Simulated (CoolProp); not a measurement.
A single-stage vapour-compression cycle with 1-butene: evaporating at 304.15 K (dew point), condensing at 354.15 K (bubble point), superheat 0 K, subcooling 2 K, compressor efficiency 0.75, no pressure losses. Each further row changes one setting.

Model: reference Helmholtz-energy equation of state, Lemmon 2005, in CoolProp. It is a short technical equation, of lower accuracy than the large ones.

| case | cooling COP | pressure ratio | discharge temperature (K) | refrigerating effect (kJ/kg) | volumetric capacity (kJ/m³) |
|---|---|---|---|---|---|
| as stated | 3.48 | 3.44 | 358.8 | 234 | 2040 |
| evaporating temperature 309.15 K | 4.04 | 2.98 | 358.0 | 240 | 2400 |
| condensing temperature 349.15 K | 4.02 | 3.09 | 353.7 | 247 | 2160 |
| subcooling 7 K | 3.68 | 3.44 | 358.8 | 247 | 2160 |
| superheat 10 K | 3.55 | 3.44 | 368.4 | 251 | 2090 |
| compressor efficiency 0.65 | 3.02 | 3.44 | 363.6 | 234 | 2040 |
